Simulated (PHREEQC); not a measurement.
# Reverse-osmosis permeate (model solution)

Model water analysis in mg/L, 25 °C, pH 6.9, pe 10.2:

```
constituent             mg/L
------------------  --------
Na                     0.513
K                   0.000708
Ca                      2.97
Mg                     0.257
Cl                      2.42
S(6) as SO4              2.3
Alkalinity as HCO3      4.76
Sr                    0.0279
Si as SiO2             0.024
Br                   0.00208
Cu(2)                  0.102
```

Valence states are taken as typed.

The numbers come from PHREEQC with the ion-association model, wateq4f.dat.

Problem. Give the saturation index SI = log(IAP/K) of Celestite (SrSO4), Brochantite (Cu4(OH)6SO4), before anything precipitates. Which could form?

Solution. Celestite -4.56; Brochantite -3.49. All of them are undersaturated. (pH 6.90.)

The database's constant for dissolved Cu(OH)2 is higher than later reviews accept.
